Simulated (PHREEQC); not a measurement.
Part of a PHREEQC output (ion-association model, phreeqc.dat) (species under 1e-09 mol/kgw left out):

```
Initial solution 1.

-----------------------------Solution composition------------------------------

	Elements           Molality       Moles

	F                 6.410e-01   6.410e-01
	N(-3)             1.870e-01   1.870e-01
	Si                8.100e-02   8.100e-02

----------------------------Description of solution----------------------------

                                       pH  =   2.351      Charge balance
                                       pe  =   4.000
    Specific Conductance (µS/cm,  39°C)  = 17325
                        Density (g/cm³)  =   1.00163
                               Volume (L)  =   1.01630
                        Activity of water  =   0.993
                 Ionic strength (mol/kgw)  =   2.737e-01
                       Mass of water (kg)  =   1.000e+00
                 Total alkalinity (eq/kg)  =  -4.540e-01
                       Temperature (°C)  =  39.00
                  Electrical balance (eq)  =  -7.550e-15
 Percent error, 100*(Cat-|An|)/(Cat+|An|)  =  -0.00
                               Iterations  =  11
                                  Total H  = 1.118904e+02
                                  Total O  = 5.550622e+01

----------------------------Distribution of species----------------------------

                                               Log       Log       Log    mole V
   Species          Molality    Activity  Molality  Activity     Gamma  cm³/mol

   H+              5.697e-03   4.453e-03    -2.244    -2.351    -0.107      0.00
   H2O             5.551e+01   9.929e-01     1.744    -0.003     0.000     18.15
F             6.410e-01
   HF              1.145e-01   1.219e-01    -0.941    -0.914     0.027     13.03
   SiF6-2          8.100e-02   2.097e-02    -1.092    -1.678    -0.587     45.19
   F-              2.086e-02   1.409e-02    -1.681    -1.851    -0.170     -0.80
   HF2-            9.835e-03   7.179e-03    -2.007    -2.144    -0.137     23.02
N(-3)         1.870e-01
   NH4+            1.870e-01   1.205e-01    -0.728    -0.919    -0.191     18.58
   NH3             3.716e-08   3.957e-08    -7.430    -7.403     0.027     24.79
Si            8.100e-02
   SiF6-2          8.100e-02   2.097e-02    -1.092    -1.678    -0.587     45.19

------------------------------Saturation indices-------------------------------

  Phase               SI** log IAP   log K(312 K,   1 atm)

  Chalcedony       -7.42    -10.82   -3.40  SiO2
  H2(g)           -12.78    -15.91   -3.13  H2
  H2O(g)           -1.16     -0.00    1.16  H2O
  NH3(g)           -8.92     -7.40    1.52  NH3
  O2(g)           -53.27    -56.25   -2.98  O2
  Quartz           -7.03    -10.82   -3.78  SiO2
  SiO2(a)          -8.22    -10.82   -2.60  SiO2

**For a gas, SI = log10(fugacity). Fugacity = pressure * phi / 1 atm.
  For ideal gases, phi = 1.
```

What share of the F does its main species hold, and what mean charge does dissolved F carry?

SiF6-2 holds 76 % of the F; over all its species the charge per F is -0.30.

This is a speciation only: nothing precipitates in the calculation. At this temperature some constants are extrapolated from 25 °C, and those without enthalpy data are left unchanged. SiF6-2 is the database's only silicon fluoride. Rows of some solids may be left out of the saturation table. The pe isn't typed and stays at its default of 4, so the indices of metals, sulfur and redox gases mean little. The printed conductance leaves out ions that have no diffusion coefficient in the database. Solids whose constants lack an enthalpy keep their 25 °C log K in the table.
